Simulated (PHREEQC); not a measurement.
Synthetic water in mg/kgw, 25 °C, pH 3.48, pe 10.6: Na 290; K 43.5; Ca 143; Mg 410; Cl 734; S(6) as SO4 2040; Mn(2) 48.7; Zn 11.3; Sr 14.8; Al 67.8.

Valence states are taken as typed.

Equilibrium calculation in PHREEQC: ion-association model, phreeqc.dat.

Each row changes one thing in this solution. No solid was allowed to form.

```csv
case,ionic strength (mol/kgw),SO4-2 (mol/kgw),Mg+2 (mol/kgw),MgSO4 (mol/kgw),Ca+2 (mol/kgw),AlSO4+ (mol/kgw),SI of Celestite (SrSO4),SI of Gypsum (CaSO4:2H2O)
as made,0.0736,0.0116,0.0114,0.00550,0.00263,0.00178,+0.05,-0.69
S(6) from 2040 to 1020 mg/kgw,0.0681,0.00498,0.0138,0.00301,0.00308,0.00153,-0.22,-0.97
all concentrations times 3 at the same typed pH,0.199,0.0291,___,0.0200,___,0.00509,+0.62,-0.12
```

Problem. Some entries are withheld; supply them.

Solution. 
- all concentrations times 3 at the same typed pH, Mg+2 (mol/kgw): 0.0306
- all concentrations times 3 at the same typed pH, Ca+2 (mol/kgw): 0.00729

Some of these states are supersaturated (in Celestite, for instance).
